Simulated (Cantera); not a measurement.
Predominance diagram of Cu at 1250 K against the partial pressures of O2 and H2O (log10, bar). Source: NASA polynomial tables (part measured, part estimated), evaluated in Cantera. Candidates: Cu(s), CuO(s), Cu(OH)2(s), Cu2O(s). Only these pure phases compete in this equilibrium. 

Q: Which phase is stable at these pairs, and which metal-bearing vapour leads over it? (-7, -6.4); (-23.7, -12.9); (-5.6, -8.6); (-18.1, -15); (-4.2, -8.6); (-12.5, -13.9); (-5.6, -13.9)

A: 
| log p(O2) | log p(H2O) | phase | chief vapour | log p (bar) |
|---|---|---|---|---|
| -7 | -6.4 | Cu(s) | Cu | -7.3 |
| -23.7 | -12.9 | Cu(s) | Cu | -7.3 |
| -5.6 | -8.6 | Cu2O(s) | Cu | -7.6 |
| -18.1 | -15 | Cu(s) | Cu | -7.3 |
| -4.2 | -8.6 | Cu2O(s) | Cu | -7.9 |
| -12.5 | -13.9 | Cu(s) | Cu | -7.3 |
| -5.6 | -13.9 | Cu2O(s) | Cu | -7.6 |
